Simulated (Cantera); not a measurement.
Standard-state values (1 bar) from the NASA 1993 polynomials, evaluated with Cantera. Values are per mole of reaction as written; species without (g) are pure solids or liquids, kept so even where they would boil at 1 bar.

3 H₂O(g) + N₂(g) + 3 Hg(g) → 2 NH₃(g) + 3 HgO, with ΔH° = 177.1 kJ and ΔS° = -686.6 J/K at 300 K.

Question: How far is the shortcut ΔG° ≈ ΔH°(300 K) − T·ΔS°(300 K) from the full temperature-dependent value at 500, 550, 600, 650, 700, 750, 800, 850, 900, 950 K?

Answer: 
```
T (K)  shortcut (kJ)  full (kJ)  difference (kJ)  difference in log10 K
-----  -------------  ---------  ---------------  ---------------------
500            520.4      519.2              1.2                  -0.12
550            554.7      552.8              2.0                  -0.19
600            589.1      586.1              2.9                  -0.25
650            623.4      619.3              4.1                  -0.33
700            657.7      652.2              5.5                  -0.41
750            692.0      684.9              7.1                  -0.50
800            726.4      717.4              9.0                  -0.59
850            760.7      749.7             11.0                  -0.68
900            795.0      781.8             13.2                  -0.77
950            829.3      813.7             15.7                  -0.86
```
The shortcut ignores the heat-capacity change of the reaction.
